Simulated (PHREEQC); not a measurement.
Part of a PHREEQC output (ion-association model, phreeqc.dat) (species under 1e-09 mol/kgw left out):

```
Initial solution 1.

-----------------------------Solution composition------------------------------

	Elements           Molality       Moles

	C(4)              3.700e-03   3.700e-03
	N(-3)             2.300e-02   2.300e-02
	Si                4.100e-05   4.100e-05

----------------------------Description of solution----------------------------

                                       pH  =   9.850      Charge balance
                                       pe  =   4.000
    Specific Conductance (µS/cm,  25°C)  = 608
                        Density (g/cm³)  =   0.99708
                               Volume (L)  =   1.00356
                        Activity of water  =   1.000
                 Ionic strength (mol/kgw)  =   5.994e-03
                       Mass of water (kg)  =   1.000e+00
                 Total alkalinity (eq/kg)  =   2.300e-02
                       Total CO2 (mol/kg)  =   3.700e-03
                       Temperature (°C)  =  25.00
                  Electrical balance (eq)  =   3.956e-17
 Percent error, 100*(Cat-|An|)/(Cat+|An|)  =   0.00
                               Iterations  =   7
                                  Total H  = 1.110892e+02
                                  Total O  = 5.551756e+01

----------------------------Distribution of species----------------------------

                                               Log       Log       Log    mole V
   Species          Molality    Activity  Molality  Activity     Gamma  cm³/mol

   OH-             7.783e-05   7.160e-05    -4.109    -4.145    -0.036     -4.06
   H2O             5.551e+01   9.995e-01     1.744    -0.000     0.000     18.07
C(4)          3.700e-03
   HCO3-           2.602e-03   2.402e-03    -2.585    -2.619    -0.035     24.74
   CO3-2           1.097e-03   7.971e-04    -2.960    -3.098    -0.139     -5.10
   CO2             7.624e-07   7.634e-07    -6.118    -6.117     0.001     34.43
N(-3)         2.300e-02
   NH3             1.810e-02   1.813e-02    -1.742    -1.742     0.001     24.42
   NH4+            4.896e-03   4.495e-03    -2.310    -2.347    -0.037     18.00
Si            4.100e-05
   H3SiO4-         2.179e-05   2.006e-05    -4.662    -4.698    -0.036     28.02
   H4SiO4          1.920e-05   1.923e-05    -4.717    -4.716     0.001     52.08
   H2SiO4-2        1.330e-08   9.657e-09    -7.876    -8.015    -0.139     (0)

------------------------------Saturation indices-------------------------------

  Phase               SI** log IAP   log K(298 K,   1 atm)

  Chalcedony       -1.16     -4.72   -3.55  SiO2
  CO2(g)           -4.65     -6.12   -1.47  CO2
  H2(g)           -27.75    -30.85   -3.10  H2
  H2O(g)           -1.50     -0.00    1.50  H2O
  NH3(g)           -3.54     -1.74    1.80  NH3
  O2(g)           -27.79    -30.68   -2.89  O2
  Quartz           -0.74     -4.72   -3.98  SiO2
  SiO2(a)          -2.00     -4.72   -2.71  SiO2

**For a gas, SI = log10(fugacity). Fugacity = pressure * phi / 1 atm.
  For ideal gases, phi = 1.
```

**Question.** What share of the Si does its main species hold, and what mean charge does dissolved Si carry?

**Answer.** H3SiO4- holds 53 % of the Si; over all its species the charge per Si is -0.53.

Precipitation was switched off in this run. Rows of some solids may be left out of the saturation table. The pe isn't typed and stays at its default of 4, so the indices of metals, sulfur and redox gases mean little.
